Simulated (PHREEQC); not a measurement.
## Brine (model solution)

Make-up at 5 °C: 1.1 mol Na2CO3, 0.073 mol KCl and 0.12 mol NaCl per kg of water. Closed to the air; pH follows from the charge balance.

Model: Pitzer model, pitzer.dat, run in PHREEQC.

Question: Give the saturation index SI = log(IAP/K) of Sylvite (KCl), Halite (NaCl), before anything precipitates. Which could form?

Answer: Sylvite -3.04; Halite -2.50. All of them are undersaturated. (pH 12.17.)

In brines, pH and single-ion activities rest on the MacInnes convention. At this temperature some constants are extrapolated from 25 °C, and those without enthalpy data are left unchanged.
